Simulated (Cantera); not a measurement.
Input: 1 mol acetone, 0.4 mol H2O, 14 mol H2, 0.037 mol CO2, held at 10.0 mbar.

Equilibrium computed with Cantera from the NASA thermochemical tables; the gas is ideal and each condensed phase is pure. Candidate condensed phases: C, C6H6, C7H8, C8H18, H2O; 110 gas species. The feed counts by its element totals alone. The numbers say what is thermodynamically allowed, not how fast it happens. All values below are at 1450 K.

Base state: H2 0.922, CO 0.0781, H 9.08e-5, CH4 2.81e-5 (mole fractions); condensed: C(graphite).

### Question
What changes in the equilibrium state with this change: acetone replaced by n-butane?

### Answer
```tsv
species	before	after
H2	0.922	0.976
CO	0.0781	0.0238
H	9.08e-5	9.34e-5
CH4	2.81e-5	3.15e-5
C(graphite), mol	1.56	3.56
```

### Question
What changes in the equilibrium state with this change: CO2 from 0.037 to 0.43 mol?

### Answer
```csv
species,before,after
H2,0.922,0.885
CO,0.0781,0.115
H,9.08e-5,8.90e-5
CH4,2.81e-5,2.59e-5
"C(graphite), mol",1.56,1.17
```
